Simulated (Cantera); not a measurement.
Source: NASA polynomial tables (part measured, part estimated), evaluated in Cantera. Values are per mole of reaction as written; species without (g) are pure solids or liquids, kept so even where they would boil at 1 bar.

### Question
Between 748 and 1498 K, where is each reaction favourable under standard conditions?
- H2O2(g) + 2 CrN → H2O(g) + 2 Cr + N2O(g)
- Cr + 2 NO(g) → NO2(g) + CrN

### Answer
- H2O2(g) + 2 CrN → H2O(g) + 2 Cr + N2O(g): ΔG° is 105 kJ at 748 K and 8 kJ at 1498 K; it stays positive (K < 1). ΔH° is 200 kJ and ΔS° 128 J/K at 1498 K.
- Cr + 2 NO(g) → NO2(g) + CrN: ΔG° is -141 kJ at 748 K and -21 kJ at 1498 K; it stays negative (K > 1). ΔH° is -260 kJ and ΔS° -159 J/K at 1498 K.
